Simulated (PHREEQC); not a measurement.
Consider water at 20 °C with 79 mmol/kgw HCl, 17 mmol/kgw NaCl and 0.15 mmol/kgw KCl. Closed to the air; pH follows from the charge balance.

Model: ion-association model, phreeqc.dat, run in PHREEQC.

Problem. Give the saturation index SI = log(IAP/K) of Sylvite (KCl), Halite (NaCl), before anything precipitates. Which could form?

Solution. Sylvite -5.94; Halite -4.57. All of them are undersaturated. (pH 1.18.)

A positive SI says that a solid can form, not how fast.
